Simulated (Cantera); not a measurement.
Feed: 1 mol CH₃OH, 0.072 mol NH₃, equilibrated at 2500 K and 10.0 mbar.

Equilibrium computed with Cantera from the NASA thermochemical tables; the gas is ideal and each condensed phase is pure. Candidate condensed phases: C, C₆H₆, C₇H₈, C₈H₁₈, H₂O; 136 gas species. Equilibrium is a limit: real reactors are often held back by kinetics, nucleation or transport.

What is the equilibrium state?


```json
{
  "x(H₂)": "0.519",
  "x(CO)": "0.289",
  "x(H)": "0.181",
  "x(N₂)": "0.0104",
  "x(HCN)": "1.40e-5",
  "x(H₂O)": "1.36e-5",
  "x(HNC)": "1.64e-6",
  "x(CO₂)": "1.22e-6",
  "gas_amount": "3.457 mol",
  "log10 activity of C(graphite) (absent)": "-2.57"
}
```
